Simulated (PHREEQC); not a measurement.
Make-up at 20 °C: 0.12 mol Pb(NO3)2, 4.8e-05 mol ZnCl2, 0.0056 mol NaH2PO4 and 0.0055 mol Na2SO4 per kg of water. Closed to the air; pH follows from the charge balance.

The numbers come from PHREEQC with the ion-association model, wateq4f.dat.

```yaml
pH: 4.33
ionic_strength: 0.266 mol/kgw
activity_of_water: 0.994
```

```tsv
species	molality	activity	log γ
NO3-	0.190	0.128	-0.173
Pb+2	0.0659	0.0196	-0.527
PbNO3+	0.0500	0.0369	-0.132
Na+	0.0166	0.0121	-0.136
H2PO4-	0.00556	0.00406	-0.136
PbSO4	0.00396	0.00422	0.027
```

This is a speciation only: nothing precipitates in the calculation. Examples of supersaturated solids here: Clpyromorphite, Hxypyromorphite. Others may be too. H3PO4, which wateq4f.dat lacks, is added to it with the constant of phreeqc.dat. The database has no phosphate complexes of Pb, Zn.
